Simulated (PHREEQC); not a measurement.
Part of a PHREEQC output (ion-association model, phreeqc.dat) (species under 1e-09 mol/kgw left out):

```
Initial solution 1.

-----------------------------Solution composition------------------------------

	Elements           Molality       Moles

	Cl                2.300e-03   2.300e-03
	K                 2.300e-03   2.300e-03
	Na                6.800e-02   6.800e-02
	P                 6.600e-02   6.600e-02

----------------------------Description of solution----------------------------

                                       pH  =   5.237      Charge balance
                                       pe  =   4.000
    Specific Conductance (µS/cm,  93°C)  = 14483
                        Density (g/cm³)  =   0.96913
                               Volume (L)  =   1.04024
                        Activity of water  =   0.998
                 Ionic strength (mol/kgw)  =   7.220e-02
                       Mass of water (kg)  =   1.000e+00
                 Total alkalinity (eq/kg)  =   2.000e-03
                       Temperature (°C)  =  93.00
                  Electrical balance (eq)  =   5.107e-15
 Percent error, 100*(Cat-|An|)/(Cat+|An|)  =   0.00
                               Iterations  =   9
                                  Total H  = 1.111424e+02
                                  Total O  = 5.577022e+01

----------------------------Distribution of species----------------------------

                                               Log       Log       Log    mole V
   Species          Molality    Activity  Molality  Activity     Gamma  cm³/mol

   H+              7.074e-06   5.792e-06    -5.150    -5.237    -0.087      0.00
   OH-             1.007e-07   7.640e-08    -6.997    -7.117    -0.120     -4.88
   H2O             5.551e+01   9.976e-01     1.744    -0.001     0.000     18.70
Cl            2.300e-03
   Cl-             2.300e-03   1.754e-03    -2.638    -2.756    -0.118     17.07
K             2.300e-03
   K+              2.297e-03   1.747e-03    -2.639    -2.758    -0.119     10.34
   KHPO4-          3.179e-06   2.490e-06    -5.498    -5.604    -0.106     35.30
Na            6.800e-02
   Na+             6.790e-02   5.278e-02    -1.168    -1.278    -0.109      0.58
   NaHPO4-         9.605e-05   7.525e-05    -4.018    -4.124    -0.106     41.68
P             6.600e-02
   H2PO4-          6.383e-02   5.001e-02    -1.195    -1.301    -0.106     31.23
   HPO4-2          1.989e-03   7.311e-04    -2.701    -3.136    -0.435      2.80
   NaHPO4-         9.605e-05   7.525e-05    -4.018    -4.124    -0.106     41.68
   H3PO4           8.116e-05   8.252e-05    -4.091    -4.083     0.007     49.28
   KHPO4-          3.179e-06   2.490e-06    -5.498    -5.604    -0.106     35.30
   PO4-3           1.902e-09   1.721e-10    -8.721    -9.764    -1.043    -30.10

------------------------------Saturation indices-------------------------------

  Phase               SI** log IAP   log K(366 K,   1 atm)

  H2(g)           -18.75    -21.86   -3.11  H2
  H2O(g)           -0.12     -0.00    0.12  H2O
  Halite           -5.65     -4.03    1.61  NaCl
  O2(g)           -27.67    -30.78   -3.11  O2
  Sylvite          -6.69     -5.51    1.18  KCl

**For a gas, SI = log10(fugacity). Fugacity = pressure * phi / 1 atm.
  For ideal gases, phi = 1.
```

Question: What share of the P does its main species hold, and what mean charge does dissolved P carry?

Answer: H2PO4- holds 97 % of the P; over all its species the charge per P is -1.03.

No solid was allowed to form. At this temperature some constants are extrapolated from 25 °C, and those without enthalpy data are left unchanged. Rows of some solids may be left out of the saturation table. The pe isn't typed and stays at its default of 4, so the indices of metals, sulfur and redox gases mean little. Solids whose constants lack an enthalpy keep their 25 °C log K in the table.
